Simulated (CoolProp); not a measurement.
A single-stage vapour-compression cycle with the fluid: evaporating at 233.15 K (dew point), condensing at 265.15 K (bubble point), superheat 0 K, subcooling 8 K, compressor efficiency 0.7, no pressure losses. The same conditions are run with several fluids, on thermodynamics alone (safety and materials aside).

Values from CoolProp's reference Helmholtz-energy equation of state of each fluid (R1234ze(E): Thol 2016; n-perfluorobutane: Gao 2022; hydrogen chloride: Thol 2018; R1123: Akasaka 2020; ethane: Bücker 2006; R115: Lemmon 2016).

```
fluid              cooling COP  pressure ratio  discharge temperature (K)  refrigerating effect (kJ/kg)  volumetric capacity (kJ/m³)
-----------------  -----------  --------------  -------------------------  ----------------------------  ---------------------------
R1234ze(E)                4.78            4.34                      281.6                           177                          ___
n-perfluorobutane         4.57            4.92                      265.1                           ___                          167
hydrogen chloride         4.42            2.73                        ___                           343                         5580
R1123                     4.64            3.15                      289.3                           177                          ___
ethane                    4.40             ___                      292.2                           340                         4780
R115                      4.66            3.47                        ___                           103                          835
```

What belongs in the gaps?


- R1234ze(E), volumetric capacity (kJ/m³): 390
- n-perfluorobutane, refrigerating effect (kJ/kg): 83.8
- hydrogen chloride, discharge temperature (K): 331.8
- R1123, volumetric capacity (kJ/m³): 2180
- ethane, pressure ratio: 2.52
- R115, discharge temperature (K): 271.3

The compression ends wet for: n-perfluorobutane.
